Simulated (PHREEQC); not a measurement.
Part of a PHREEQC output (ion-association model, phreeqc.dat) (species under 1e-09 mol/kgw left out):

```
Initial solution 1.

-----------------------------Solution composition------------------------------

	Elements           Molality       Moles

	C(4)              5.400e-03   5.400e-03
	Na                8.600e-02   8.600e-02

----------------------------Description of solution----------------------------

                                       pH  =  12.760      Charge balance
                                       pe  =   4.000
    Specific Conductance (µS/cm,  25°C)  = 16426
                        Density (g/cm³)  =   1.00100
                               Volume (L)  =   1.00257
                        Activity of water  =   0.997
                 Ionic strength (mol/kgw)  =   8.722e-02
                       Mass of water (kg)  =   1.000e+00
                 Total alkalinity (eq/kg)  =   8.600e-02
                       Total CO2 (mol/kg)  =   5.400e-03
                       Temperature (°C)  =  25.00
                  Electrical balance (eq)  =  -2.720e-15
 Percent error, 100*(Cat-|An|)/(Cat+|An|)  =  -0.00
                               Iterations  =  10
                                  Total H  = 1.110876e+02
                                  Total O  = 5.559762e+01

----------------------------Distribution of species----------------------------

                                               Log       Log       Log    mole V
   Species          Molality    Activity  Molality  Activity     Gamma  cm³/mol

   OH-             7.521e-02   5.805e-02    -1.124    -1.236    -0.112     -3.76
   H2O             5.551e+01   9.972e-01     1.744    -0.001     0.000     18.07
C(4)          5.400e-03
   CO3-2           3.305e-03   1.330e-03    -2.481    -2.876    -0.395     -4.24
   NaCO3-          2.088e-03   1.648e-03    -2.680    -2.783    -0.103     -0.38
   HCO3-           6.191e-06   4.931e-06    -5.208    -5.307    -0.099     25.13
   NaHCO3          1.808e-07   1.845e-07    -6.743    -6.734     0.009      1.80
Na            8.600e-02
   Na+             8.391e-02   6.654e-02    -1.076    -1.177    -0.101     -1.12
   NaCO3-          2.088e-03   1.648e-03    -2.680    -2.783    -0.103     -0.38
   NaHCO3          1.808e-07   1.845e-07    -6.743    -6.734     0.009      1.80

------------------------------Saturation indices-------------------------------

  Phase               SI** log IAP   log K(298 K,   1 atm)

  CO2(g)          -10.25    -11.71   -1.47  CO2
  H2(g)           -33.57    -36.67   -3.10  H2
  H2O(g)           -1.50     -0.00    1.50  H2O
  O2(g)           -16.15    -19.04   -2.89  O2

**For a gas, SI = log10(fugacity). Fugacity = pressure * phi / 1 atm.
  For ideal gases, phi = 1.
```

### Question
What share of the C does its main species hold, and what mean charge does dissolved C carry?

### Answer
CO3-2 holds 61 % of the C; over all its species the charge per C is -1.61.

This is a speciation only: nothing precipitates in the calculation. Complexes and solids missing from the database can't appear. Rows of some solids may be left out of the saturation table. The pe isn't typed and stays at its default of 4, so the indices of metals, sulfur and redox gases mean little.
